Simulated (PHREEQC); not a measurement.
TMAH is added in steps, without added water, to 1 kg of water holding 7.3 mmol/kgw NaH2PO4, 3.6 mmol/kgw Na2SO4 and 7.7 mmol/kgw KCl, at 25 °C. Oxygen is held at 0.21 atm. No CO2 enters from the air. Only these solids could form: Halite, Mirabilite.

Base run: PHREEQC, ion-association model, wateq4f.dat. Each further column changes one thing. The table gives PO4-3 (mol/kgw).

| TMAH added (mol) | base | Debye-Hückel limiting law | database phreeqc.dat | all activity coefficients set to 1 | Davies equation for every ion |
|---|---|---|---|---|---|
| 0 | 2.09e-12 | 2.56e-12 | 2.22e-12 | 1.03e-12 | 2.16e-12 |
| 0.000875 | 1.12e-9 | 1.23e-9 | 1.19e-9 | 7.98e-10 | 1.14e-9 |
| 0.002188 | 8.89e-9 | 9.82e-9 | 9.49e-9 | 6.26e-9 | 8.99e-9 |
| 0.003063 | 2.12e-8 | 2.35e-8 | 2.27e-8 | 1.48e-8 | 2.14e-8 |
| 0.004375 | 6.32e-8 | 7.07e-8 | 6.80e-8 | 4.37e-8 | 6.40e-8 |
| 0.00525 | 1.31e-7 | 1.47e-7 | 1.41e-7 | 8.99e-8 | 1.32e-7 |
| 0.006562 | 5.72e-7 | 6.48e-7 | 6.20e-7 | 3.89e-7 | 5.80e-7 |
| 0.007437 | 5.71e-5 | 6.60e-5 | 5.97e-5 | 3.52e-5 | 5.82e-5 |
| 0.00875 | 0.000547 | 0.000635 | 0.000571 | (withheld) | 0.000558 |
| 0.009625 | 0.000856 | 0.000997 | 0.000895 | (withheld) | 0.000874 |
| 0.01094 | 0.00129 | 0.00151 | 0.00135 | 0.000798 | 0.00132 |
| 0.01181 | 0.00156 | (withheld) | 0.00164 | (withheld) | 0.00159 |
| 0.01312 | 0.00194 | 0.00227 | 0.00204 | 0.00121 | 0.00198 |
| 0.014 | 0.00218 | 0.00255 | 0.00228 | (withheld) | 0.00222 |

Task: Fill in the missing entries.

Result: 
- 0.00875, all activity coefficients set to 1: 0.000336
- 0.009625, all activity coefficients set to 1: 0.000527
- 0.01181, Debye-Hückel limiting law: 0.00183
- 0.01181, all activity coefficients set to 1: 0.000970
- 0.014, all activity coefficients set to 1: 0.00137

(CH3)4N+ isn't in the database: it is added as a free cation with an ion size of 4 Å. H3PO4, which wateq4f.dat lacks, is added to it with the constant of phreeqc.dat. phreeqc.dat and wateq4f.dat share most of their constants, so their agreement is no independent check. Solids allowed in the column 'database phreeqc.dat': Halite, Sylvite.
